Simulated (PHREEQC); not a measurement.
0.024 g of hydrous ferric oxide (600 m²/g; 0.2 weak and 0.005 strong sites per Fe, Dzombak-Morel constants, diffuse double layer) in 1 kg of water with 0.1 mol/kgw of an inert sodium salt and 0.058 mmol/kgw ZnSO4, 0.005 mmol/kgw PbCl2 and 0.0023 mmol/kgw NaH2PO4, at 25 °C; the pH is set by adding NaOH or the inert anion's acid. Oxygen is held at 0.21 atm. No CO2 enters from the air. Precipitation was switched off in this run.

The series has 13 steps of pH, from 4 to 10.

Model: ion-association model, wateq4f.dat, run in PHREEQC.

Near which pH is half of the Pb sorbed, and on which side is more sorbed?

Near pH 5.8, with more sorbed at higher pH.

Near which pH is half of the P sorbed, and on which side is more sorbed?

Near pH 9.4, with more sorbed at lower pH.

At which pH does the surface charge pass through zero?

Near pH 9.7.

Along this series the solution becomes supersaturated in solids that the run did not let form, among them Zn(OH)2-e, Clpyromorphite. H3PO4, which wateq4f.dat lacks, is added to it with the constant of phreeqc.dat. The database has no phosphate complexes of Pb, Zn.
